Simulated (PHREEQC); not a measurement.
Part of a PHREEQC output (ion-association model, wateq4f.dat) (species under 1e-09 mol/kgw left out):

```
Initial solution 1.

-----------------------------Solution composition------------------------------

	Elements           Molality       Moles

	B                 1.900e-01   1.900e-01
	Cl                5.200e-02   5.200e-02
	Cu(2)             2.600e-02   2.600e-02
	S(6)              1.000e-04   1.000e-04

----------------------------Description of solution----------------------------

                                       pH  =   3.772      Charge balance
                                       pe  =   4.000
                        Activity of water  =   0.995
                 Ionic strength (mol/kgw)  =   7.577e-02
                       Mass of water (kg)  =   1.000e+00
                 Total alkalinity (eq/kg)  =  -2.000e-04
                       Temperature (°C)  =  20.00
                  Electrical balance (eq)  =   1.133e-11
 Percent error, 100*(Cat-|An|)/(Cat+|An|)  =   0.00
                               Iterations  =  13
                                  Total H  = 1.115826e+02
                                  Total O  = 5.607662e+01

----------------------------Distribution of species----------------------------

                                               Log       Log       Log    mole V
   Species          Molality    Activity  Molality  Activity     Gamma  cm³/mol

   H+              2.017e-04   1.690e-04    -3.695    -3.772    -0.077      0.00
   H2O             5.551e+01   9.955e-01     1.744    -0.002     0.000     18.05
B             1.900e-01
   H3BO3           1.900e-01   1.933e-01    -0.721    -0.714     0.008     (0)
   H2BO3-          7.793e-07   6.000e-07    -6.108    -6.222    -0.114     (0)
Cl            5.200e-02
   Cl-             5.082e-02   3.994e-02    -1.294    -1.399    -0.105     (0)
   CuCl+           1.144e-03   9.040e-04    -2.942    -3.044    -0.102     (0)
   CuCl2           1.803e-05   1.835e-05    -4.744    -4.736     0.008     (0)
   CuCl3-          3.007e-09   2.376e-09    -8.522    -8.624    -0.102     (0)
Cu(2)         2.600e-02
   Cu+2            2.479e-02   1.079e-02    -1.606    -1.967    -0.361     (0)
   CuCl+           1.144e-03   9.040e-04    -2.942    -3.044    -0.102     (0)
   CuSO4           4.598e-05   4.679e-05    -4.337    -4.330     0.008     (0)
   CuCl2           1.803e-05   1.835e-05    -4.744    -4.736     0.008     (0)
   CuOH+           8.043e-07   6.355e-07    -6.095    -6.197    -0.102     (0)
   Cu2(OH)2+2      2.622e-07   1.067e-07    -6.581    -6.972    -0.391     (0)
   Cu(OH)2         7.685e-09   7.820e-09    -8.114    -8.107     0.008     (0)
   CuCl3-          3.007e-09   2.376e-09    -8.522    -8.624    -0.102     (0)
S(6)          1.000e-04
   SO4-2           5.361e-05   2.200e-05    -4.271    -4.658    -0.387     (0)
   CuSO4           4.598e-05   4.679e-05    -4.337    -4.330     0.008     (0)
   HSO4-           4.081e-07   3.249e-07    -6.389    -6.488    -0.099     (0)

------------------------------Saturation indices-------------------------------

  Phase               SI** log IAP   log K(293 K,   1 atm)

  Antlerite        -3.77      4.52    8.29  Cu3(OH)4SO4
  Atacamite        -1.60      5.98    7.57  Cu2(OH)3Cl
  Brochantite      -5.24     10.10   15.34  Cu4(OH)6SO4
  Chalcanthite     -3.98     -6.63   -2.66  CuSO4:5H2O
  Cu(OH)2          -3.26      5.57    8.83  Cu(OH)2
  CuOCuSO4        -13.02     -1.05   11.97  CuO:CuSO4
  CuSO4            -9.86     -6.62    3.24  CuSO4
  H2(g)           -15.54    -18.67   -3.13  H2
  H2O(g)           -1.64     -0.00    1.64  H2O
  Langite          -7.19     10.09   17.29  Cu4(OH)6SO4:H2O
  Melanothallite   -8.65     -4.76    3.88  CuCl2
  O2(g)           -53.83    -56.68   -2.85  O2
  Tenorite         -2.24      5.58    7.81  CuO

**For a gas, SI = log10(fugacity). Fugacity = pressure * phi / 1 atm.
  For ideal gases, phi = 1.
```

Task: What share of the Cu does its main species hold, and what mean charge does dissolved Cu carry?

Result: Cu+2 holds 95 % of the Cu; over all its species the charge per Cu is 1.95.

No solid was allowed to form. Rows of some solids may be left out of the saturation table. The pe isn't typed and stays at its default of 4, so the indices of metals, sulfur and redox gases mean little.
